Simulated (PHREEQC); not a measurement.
0.022 g of hydrous ferric oxide (600 m²/g; 0.2 weak and 0.005 strong sites per Fe, Dzombak-Morel constants, diffuse double layer) in 1 kg of water with 0.1 mol/kgw of an inert sodium salt and 1.7e-06 mol CdCl2 and 4.3e-07 mol CuCl2, at 25 °C; the pH is set by adding NaOH or the inert anion's acid. Oxygen is held at 0.21 atm. No CO2 enters from the air. Nothing may precipitate in this run.

All values are PHREEQC results (ion-association model, wateq4f.dat), not measurements.

**Question.** Predict Cd sorbed (%) at pH = 3, 7.

**Answer.** 
```
pH  Cd sorbed (%)
--  -------------
3             0.0
7            32.0
```

Complexes and solids missing from the database can't appear. The database's constant for dissolved Cu(OH)2 is higher than later reviews accept. The oxide is taken as insoluble; below pH 4 it would dissolve.
